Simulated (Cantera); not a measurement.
A closed system holds: 1 mol acetone, 0.38 mol H₂, equilibrated at 900 °C and 500000 Pa.

Method: chemical equilibrium by Gibbs-energy minimisation in Cantera with the NASA 1993 tables (ideal gas, pure condensed phases). The feed counts by its element totals alone. Rates play no part.

```
species            before    after
----------------  -------  -------
H₂                  0.710    0.373
CH₄                0.0490    0.312
H₂O                0.0262    0.235
CO₂               0.00605   0.0499
CO                  0.209   0.0297
C₂H₆              2.20e-6  1.29e-5
C(graphite), mol     1.93     1.93
```
Gas species are given as mole fractions.

**Question.** Name the change that produced these shifts.
(A) temperature from 900 °C to 1427 °C
(B) H₂ from 0.38 to 9.6 mol
(C) pressure from 500000 Pa to 40.0 Pa
(D) temperature from 900 °C to 600 °C

**Answer.** D, temperature from 900 °C to 600 °C
